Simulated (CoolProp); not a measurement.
The fluid at 293.15 K and 0.115 MPa expands adiabatically to 0.0324 MPa with isentropic efficiency 1. The same conditions are run with several fluids, on thermodynamics alone (safety and materials aside).

The numbers come from the reference Helmholtz-energy equation of state of each fluid (CF3OCH3 (HFE-143m): Akasaka 2012; 1-butene: Lemmon 2005; R143a: Lemmon and Jacobsen 2000; R115: Lemmon 2016) in CoolProp.

Problem. Rank CF3OCH3 (HFE-143m), 1-butene, R143a, R115 by work (kJ/kg), highest first.

Solution. 1-butene (50.3), R143a (33.7), CF3OCH3 (HFE-143m) (28.4), R115 (18.7)

```csv
fluid,final temperature (K),final density (kg/m³)
CF3OCH3 (HFE-143m),258.7,1.53
1-butene,255.8,0.868
R143a,253.3,1.31
R115,264.8,2.29
```
